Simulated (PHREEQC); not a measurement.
PHREEQC input (ion-association model, wateq4f.dat):

```
SOLUTION 1
  temp 30
  units mg/L
  pH 2.88
  pe 10.5
  Na 73.4
  K 1.45
  Ca 84.4
  Mg 0.646
  Cl 71.9
  S(6) 384 as SO4
  Br 0.102
END
```

Output (species under 1e-08 mol/kgw left out):

```
Initial solution 1.

-----------------------------Solution composition------------------------------

	Elements           Molality       Moles

	Br                1.277e-06   1.277e-06
	Ca                2.107e-03   2.107e-03
	Cl                2.029e-03   2.029e-03
	K                 3.711e-05   3.711e-05
	Mg                2.659e-05   2.659e-05
	Na                3.195e-03   3.195e-03
	S(6)              4.000e-03   4.000e-03

----------------------------Description of solution----------------------------

                                       pH  =   2.880
                                       pe  =  10.500
                        Activity of water  =   1.000
                 Ionic strength (mol/kgw)  =   1.326e-02
                       Mass of water (kg)  =   1.000e+00
                 Total alkalinity (eq/kg)  =  -1.788e-03
                       Temperature (°C)  =  30.00
                  Electrical balance (eq)  =  -7.434e-04
 Percent error, 100*(Cat-|An|)/(Cat+|An|)  =  -4.43
                               Iterations  =   4
                                  Total H  = 1.110142e+02
                                  Total O  = 5.552222e+01

----------------------------Distribution of species----------------------------

                                               Log       Log       Log    mole V
   Species          Molality    Activity  Molality  Activity     Gamma  cm³/mol

   H+              1.459e-03   1.318e-03    -2.836    -2.880    -0.044      0.00
   H2O             5.551e+01   9.998e-01     1.744    -0.000     0.000     18.09
Br            1.277e-06
   Br-             1.277e-06   1.136e-06    -5.894    -5.945    -0.051     (0)
Ca            2.107e-03
   Ca+2            1.661e-03   1.055e-03    -2.780    -2.977    -0.197     (0)
   CaSO4           4.423e-04   4.437e-04    -3.354    -3.353     0.001     (0)
   CaHSO4+         4.114e-06   3.658e-06    -5.386    -5.437    -0.051     (0)
Cl            2.029e-03
   Cl-             2.029e-03   1.800e-03    -2.693    -2.745    -0.052     (0)
K             3.711e-05
   K+              3.655e-05   3.241e-05    -4.437    -4.489    -0.052     (0)
   KSO4-           5.595e-07   4.996e-07    -6.252    -6.301    -0.049     (0)
Mg            2.659e-05
   Mg+2            1.981e-05   1.269e-05    -4.703    -4.897    -0.193     (0)
   MgSO4           6.777e-06   6.797e-06    -5.169    -5.168     0.001     (0)
Na            3.195e-03
   Na+             3.162e-03   2.815e-03    -2.500    -2.551    -0.050     (0)
   NaSO4-          3.282e-05   2.930e-05    -4.484    -4.533    -0.049     (0)
S(6)          4.000e-03
   SO4-2           3.189e-03   2.013e-03    -2.496    -2.696    -0.200     (0)
   CaSO4           4.423e-04   4.437e-04    -3.354    -3.353     0.001     (0)
   HSO4-           3.241e-04   2.884e-04    -3.489    -3.540    -0.051     (0)
   NaSO4-          3.282e-05   2.930e-05    -4.484    -4.533    -0.049     (0)
   MgSO4           6.777e-06   6.797e-06    -5.169    -5.168     0.001     (0)
   CaHSO4+         4.114e-06   3.658e-06    -5.386    -5.437    -0.051     (0)
   KSO4-           5.595e-07   4.996e-07    -6.252    -6.301    -0.049     (0)

------------------------------Saturation indices-------------------------------

  Phase               SI** log IAP   log K(303 K,   1 atm)

  Brucite         -15.65      0.86   16.51  Mg(OH)2
  Epsomite         -5.49     -7.59   -2.11  MgSO4:7H2O
  Gypsum           -1.09     -5.67   -4.58  CaSO4:2H2O
  H2(g)           -26.76    -29.93   -3.17  H2
  H2O(g)           -1.38     -0.00    1.38  H2O
  Halite           -6.89     -5.30    1.59  NaCl
  Mirabilite       -6.91     -7.80   -0.88  Na2SO4:10H2O
  O2(g)           -28.00    -30.93   -2.93  O2
  Portlandite     -19.64      2.78   22.43  Ca(OH)2
  Thenardite       -7.61     -7.80   -0.19  Na2SO4

**For a gas, SI = log10(fugacity). Fugacity = pressure * phi / 1 atm.
  For ideal gases, phi = 1.
```

Precipitation was switched off in this run. Rows of some solids may be left out of the saturation table.
